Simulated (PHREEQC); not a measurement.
Brackish or sea water (model solution)

Synthetic water in mg/kgw, 42 °C, pH 6.43:

| constituent | mg/kgw |
|---|---|
| Na | 6070 |
| K | 556 |
| Ca | 348 |
| Mg | 303 |
| Cl | 9360 |
| S(6) as SO4 | 3030 |
| Alkalinity as HCO3 | 1.54 |
| Li | 1.98 |
| Sr | 307 |

Valence states are taken as typed.

All values are PHREEQC results (Pitzer model, pitzer.dat), not measurements.

This is a speciation only: nothing precipitates in the calculation.

**Question.** Estimate the activity of water, charge-balance error.

**Answer.** activity of water 0.990; charge-balance error 0.1 %.

**Question.** In which forms is C present?

**Answer.** HCO3- 68 %, CO2 32 % of the C.

Examples of supersaturated solids here: Celestite. Others may be too. Constants without temperature data keep their 25 °C values here.
